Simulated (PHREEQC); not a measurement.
Part of a PHREEQC output (ion-association model, wateq4f.dat) (species under 1e-09 mol/kgw left out):

```
Initial solution 1.

-----------------------------Solution composition------------------------------

	Elements           Molality       Moles

	Cl                1.770e-02   1.770e-02
	Fe(3)             5.900e-03   5.900e-03
	Na                1.840e-04   1.840e-04
	S(6)              9.200e-05   9.200e-05

----------------------------Description of solution----------------------------

                                       pH  =   2.498      Charge balance
                                       pe  =   4.000
                        Activity of water  =   1.000
                 Ionic strength (mol/kgw)  =   2.900e-02
                       Mass of water (kg)  =   1.000e+00
                 Total alkalinity (eq/kg)  =  -1.180e-02
                       Temperature (°C)  =  25.00
                  Electrical balance (eq)  =   1.011e-12
 Percent error, 100*(Cat-|An|)/(Cat+|An|)  =   0.00
                               Iterations  =  12
                                  Total H  = 1.110197e+02
                                  Total O  = 5.551022e+01

----------------------------Distribution of species----------------------------

                                               Log       Log       Log    mole V
   Species          Molality    Activity  Molality  Activity     Gamma  cm³/mol

   H+              3.626e-03   3.175e-03    -2.441    -2.498    -0.058      0.00
   H2O             5.551e+01   9.996e-01     1.744    -0.000     0.000     18.07
Cl            1.770e-02
   Cl-             1.719e-02   1.456e-02    -1.765    -1.837    -0.072     (0)
   FeCl+2          4.717e-04   2.524e-04    -3.326    -3.598    -0.271     (0)
   FeCl2+          1.928e-05   1.641e-05    -4.715    -4.785    -0.070     (0)
   FeCl3           2.374e-08   2.389e-08    -7.625    -7.622     0.003     (0)
Fe(3)         5.900e-03
   FeOH+2          2.181e-03   1.167e-03    -2.661    -2.933    -0.271     (0)
   Fe+3            1.901e-03   5.742e-04    -2.721    -3.241    -0.520     (0)
   Fe2(OH)2+4      4.795e-04   3.667e-05    -3.319    -4.436    -1.116     (0)
   FeCl+2          4.717e-04   2.524e-04    -3.326    -3.598    -0.271     (0)
   Fe(OH)2+        1.419e-04   1.217e-04    -3.848    -3.915    -0.067     (0)
   FeSO4+          6.980e-05   5.970e-05    -4.156    -4.224    -0.068     (0)
   Fe3(OH)4+5      5.177e-05   9.325e-07    -4.286    -6.030    -1.744     (0)
   FeCl2+          1.928e-05   1.641e-05    -4.715    -4.785    -0.070     (0)
   FeHSO4+2        9.651e-07   5.075e-07    -6.015    -6.295    -0.279     (0)
   FeCl3           2.374e-08   2.389e-08    -7.625    -7.622     0.003     (0)
   Fe(SO4)2-       1.454e-08   1.238e-08    -7.837    -7.907    -0.070     (0)
   Fe(OH)3         4.903e-09   4.936e-09    -8.310    -8.307     0.003     (0)
Na            1.840e-04
   Na+             1.840e-04   1.570e-04    -3.735    -3.804    -0.069     (0)
   NaSO4-          8.702e-09   7.463e-09    -8.060    -8.127    -0.067     (0)
S(6)          9.200e-05
   FeSO4+          6.980e-05   5.970e-05    -4.156    -4.224    -0.068     (0)
   SO4-2           1.776e-05   9.482e-06    -4.750    -5.023    -0.273     (0)
   HSO4-           3.434e-06   2.927e-06    -5.464    -5.534    -0.069     (0)
   FeHSO4+2        9.651e-07   5.075e-07    -6.015    -6.295    -0.279     (0)
   Fe(SO4)2-       1.454e-08   1.238e-08    -7.837    -7.907    -0.070     (0)
   NaSO4-          8.702e-09   7.463e-09    -8.060    -8.127    -0.067     (0)

------------------------------Saturation indices-------------------------------

  Phase               SI** log IAP   log K(298 K,   1 atm)

  Fe(OH)2.7Cl.3     5.99      2.95   -3.04  Fe(OH)2.7Cl0.3
  Fe(OH)3(a)       -0.64      4.25    4.89  Fe(OH)3
  Goethite          5.25      4.25   -1.00  FeOOH
  H2(g)           -13.00    -16.15   -3.15  H2
  H2O(g)           -1.51     -0.00    1.51  H2O
  Halite           -7.22     -5.64    1.58  NaCl
  Hematite         12.52      8.51   -4.01  Fe2O3
  Jarosite-Na      -3.30     -8.58   -5.28  NaFe3(SO4)2(OH)6
  JarositeH        -1.89     -7.28   -5.39  (H3O)Fe3(SO4)2(OH)6
  Maghemite         2.12      8.51    6.39  Fe2O3
  Mirabilite      -11.52    -12.63   -1.11  Na2SO4:10H2O
  O2(g)           -57.19    -60.09   -2.89  O2
  Thenardite      -12.45    -12.63   -0.18  Na2SO4

**For a gas, SI = log10(fugacity). Fugacity = pressure * phi / 1 atm.
  For ideal gases, phi = 1.
```

Q: What share of the Fe does its main species hold, and what mean charge does dissolved Fe carry?

A: FeOH+2 holds 37 % of the Fe; over all its species the charge per Fe is 2.27.

This is a speciation only: nothing precipitates in the calculation. Saturation is exceeded, for instance for Hematite (slow to form), Goethite (slow to form); the values hold only as long as no solid forms. Complexes and solids missing from the database can't appear. Rows of some solids may be left out of the saturation table. The pe isn't typed and stays at its default of 4, so the indices of metals, sulfur and redox gases mean little.
